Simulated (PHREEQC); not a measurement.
Solution (80 °C): 0.00013 mol/kgw PbCl2. It is in equilibrium with CO2 at log p = 0 (atm). Otherwise closed; pH follows from the charge balance.

The numbers come from PHREEQC with the ion-association model, phreeqc.dat.

Give the saturation index SI = log(IAP/K) of Pb(OH)2 (Pb(OH)2), Cerussite (PbCO3), before anything precipitates. Which could form?

Pb(OH)2 -2.32; Cerussite -1.56. All of them are undersaturated. (pH 4.10.)

Away from 25 °C the constants follow the database's enthalpies or fits; those with neither stay at their 25 °C values.

A positive SI says that a solid can form, not how fast.
